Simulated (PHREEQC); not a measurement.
Part of a PHREEQC output (ion-association model, wateq4f.dat) (species under 1e-09 mol/kgw left out):

```
Initial solution 1.

-----------------------------Solution composition------------------------------

	Elements           Molality       Moles

	F                 3.000e-03   3.000e-03
	K                 1.500e-03   1.500e-03
	Na                2.900e-01   2.900e-01
	S(6)              3.000e-03   3.000e-03
	Zn                3.000e-03   3.000e-03

----------------------------Description of solution----------------------------

                                       pH  =  13.275      Charge balance
                                       pe  =   4.000
                        Activity of water  =   0.990
                 Ionic strength (mol/kgw)  =   2.953e-01
                       Mass of water (kg)  =   1.000e+00
                 Total alkalinity (eq/kg)  =   2.885e-01
                       Temperature (°C)  =  25.00
                  Electrical balance (eq)  =  -5.044e-16
 Percent error, 100*(Cat-|An|)/(Cat+|An|)  =  -0.00
                               Iterations  =  13
                                  Total H  = 1.113009e+02
                                  Total O  = 5.580672e+01

----------------------------Distribution of species----------------------------

                                               Log       Log       Log    mole V
   Species          Molality    Activity  Molality  Activity     Gamma  cm³/mol

   OH-             2.769e-01   1.869e-01    -0.558    -0.728    -0.171     (0)
   H2O             5.551e+01   9.902e-01     1.744    -0.004     0.000     18.07
F             3.000e-03
   F-              2.788e-03   1.882e-03    -2.555    -2.725    -0.171     (0)
   NaF             2.121e-04   2.270e-04    -3.674    -3.644     0.030     (0)
K             1.500e-03
   K+              1.495e-03   1.019e-03    -2.825    -2.992    -0.166     (0)
   KSO4-           5.484e-06   3.963e-06    -5.261    -5.402    -0.141     (0)
Na            2.900e-01
   Na+             2.890e-01   2.096e-01    -0.539    -0.679    -0.140     (0)
   NaSO4-          8.042e-04   5.811e-04    -3.095    -3.236    -0.141     (0)
   NaF             2.121e-04   2.270e-04    -3.674    -3.644     0.030     (0)
S(6)          3.000e-03
   SO4-2           2.190e-03   5.532e-04    -2.659    -3.257    -0.598     (0)
   NaSO4-          8.042e-04   5.811e-04    -3.095    -3.236    -0.141     (0)
   KSO4-           5.484e-06   3.963e-06    -5.261    -5.402    -0.141     (0)
Zn            3.000e-03
   Zn(OH)4-2       2.643e-03   7.665e-04    -2.578    -3.115    -0.538     (0)
   Zn(OH)3-        3.529e-04   2.590e-04    -3.452    -3.587    -0.134     (0)
   Zn(OH)2         4.098e-06   4.386e-06    -5.387    -5.358     0.030     (0)

------------------------------Saturation indices-------------------------------

  Phase               SI** log IAP   log K(298 K,   1 atm)

  Bianchite       -16.52    -18.28   -1.76  ZnSO4:6H2O
  Goslarite       -16.33    -18.29   -1.96  ZnSO4:7H2O
  H2(g)           -34.55    -37.70   -3.15  H2
  H2O(g)           -1.51     -0.00    1.51  H2O
  Mirabilite       -3.54     -4.66   -1.11  Na2SO4:10H2O
  O2(g)           -14.09    -16.99   -2.89  O2
  Thenardite       -4.44     -4.61   -0.18  Na2SO4
  Zincite(c)        0.41     11.55   11.14  ZnO
  Zincosite       -21.27    -18.26    3.01  ZnSO4
  Zn(OH)2-a        -0.91     11.54   12.45  Zn(OH)2
  Zn(OH)2-b        -0.21     11.54   11.75  Zn(OH)2
  Zn(OH)2-c        -0.66     11.54   12.20  Zn(OH)2
  Zn(OH)2-e         0.04     11.54   11.50  Zn(OH)2
  Zn(OH)2-g        -0.17     11.54   11.71  Zn(OH)2
  Zn2(OH)2SO4     -14.22     -6.72    7.50  Zn2(OH)2SO4
  Zn3O(SO4)2      -43.99    -24.97   19.02  ZnO:2ZnSO4
  Zn4(OH)6SO4     -12.03     16.37   28.40  Zn4(OH)6SO4
  ZnF2            -18.93    -20.45   -1.52  ZnF2
  ZnMetal         -48.76    -23.00   25.76  Zn
  ZnO(a)            0.24     11.55   11.31  ZnO
  ZnSO4:H2O       -17.69    -18.26   -0.57  ZnSO4:H2O

**For a gas, SI = log10(fugacity). Fugacity = pressure * phi / 1 atm.
  For ideal gases, phi = 1.
```

### Question
What share of the S does its main species hold, and what mean charge does dissolved S carry?

### Answer
SO4-2 holds 73 % of the S; over all its species the charge per S is -1.73.

No solid was allowed to form. Examples of supersaturated solids here: Zincite(c) (slow to form). Others may be too. Species that the database lacks are ignored. Rows of some solids may be left out of the saturation table. The pe isn't typed and stays at its default of 4, so the indices of metals, sulfur and redox gases mean little.
